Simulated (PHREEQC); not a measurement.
PHREEQC input (ion-association model, wateq4f.dat):

```
SOLUTION 1
  temp 20
  units mmol/kgw
  pH 7 charge
  Cl 43.9
  Fe(3) 13
  Se(6) 3.5
  Na 11.9
END
```

Output (species under 1e-08 mol/kgw left out):

```
Initial solution 1.

-----------------------------Solution composition------------------------------

	Elements           Molality       Moles

	Cl                4.390e-02   4.390e-02
	Fe(3)             1.300e-02   1.300e-02
	Na                1.190e-02   1.190e-02
	Se(6)             3.500e-03   3.500e-03

----------------------------Description of solution----------------------------

                                       pH  =   2.322      Charge balance
                                       pe  =   4.000
                        Activity of water  =   0.999
                 Ionic strength (mol/kgw)  =   8.081e-02
                       Mass of water (kg)  =   1.000e+00
                 Total alkalinity (eq/kg)  =  -2.600e-02
                       Temperature (°C)  =  20.00
                  Electrical balance (eq)  =  -3.968e-15
 Percent error, 100*(Cat-|An|)/(Cat+|An|)  =  -0.00
                               Iterations  =  11
                                  Total H  = 1.110244e+02
                                  Total O  = 5.552622e+01

----------------------------Distribution of species----------------------------

                                               Log       Log       Log    mole V
   Species          Molality    Activity  Molality  Activity     Gamma  cm³/mol

   H+              5.703e-03   4.763e-03    -2.244    -2.322    -0.078      0.00
   H2O             5.551e+01   9.987e-01     1.744    -0.001     0.000     18.05
Cl            4.390e-02
   Cl-             4.150e-02   3.242e-02    -1.382    -1.489    -0.107     (0)
   FeCl+2          2.048e-03   8.298e-04    -2.689    -3.081    -0.392     (0)
   FeCl2+          1.776e-04   1.412e-04    -3.751    -3.850    -0.100     (0)
   FeCl3           4.493e-07   4.577e-07    -6.348    -6.339     0.008     (0)
Fe(3)         1.300e-02
   Fe+3            5.035e-03   9.959e-04    -2.298    -3.002    -0.704     (0)
   FeOH+2          2.466e-03   9.993e-04    -2.608    -3.000    -0.392     (0)
   FeCl+2          2.048e-03   8.298e-04    -2.689    -3.081    -0.392     (0)
   Fe2(OH)2+4      1.305e-03   3.317e-05    -2.884    -4.479    -1.595     (0)
   Fe3(OH)4+5      1.968e-04   6.338e-07    -3.706    -6.198    -2.492     (0)
   FeCl2+          1.776e-04   1.412e-04    -3.751    -3.850    -0.100     (0)
   Fe(OH)2+        7.131e-05   5.721e-05    -4.147    -4.243    -0.096     (0)
   FeCl3           4.493e-07   4.577e-07    -6.348    -6.339     0.008     (0)
Na            1.190e-02
   Na+             1.190e-02   9.481e-03    -1.924    -2.023    -0.099     (0)
Se(6)         3.500e-03
   SeO4-2          3.197e-03   1.276e-03    -2.495    -2.894    -0.399     (0)
   HSeO4-          3.035e-04   2.412e-04    -3.518    -3.618    -0.100     (0)

------------------------------Saturation indices-------------------------------

  Phase               SI** log IAP   log K(293 K,   1 atm)

  Fe(OH)2.7Cl.3     5.86      2.82   -3.04  Fe(OH)2.7Cl0.3
  Fe(OH)3(a)       -0.93      3.96    4.89  Fe(OH)3
  Goethite          4.78      3.96   -0.82  FeOOH
  H2(g)           -12.64    -15.77   -3.13  H2
  H2O(g)           -1.64     -0.00    1.64  H2O
  Halite           -5.08     -3.51    1.57  NaCl
  Hematite         11.55      7.93   -3.62  Fe2O3
  Maghemite         1.54      7.93    6.39  Fe2O3
  O2(g)           -59.62    -62.48   -2.85  O2

**For a gas, SI = log10(fugacity). Fugacity = pressure * phi / 1 atm.
  For ideal gases, phi = 1.
```

No solid was allowed to form. Saturation is exceeded, for instance for Hematite (slow to form), Goethite (slow to form); the values hold only as long as no solid forms. Complexes and solids missing from the database can't appear. Rows of some solids may be left out of the saturation table. The pe isn't typed and stays at its default of 4, so the indices of metals, sulfur and redox gases mean little.
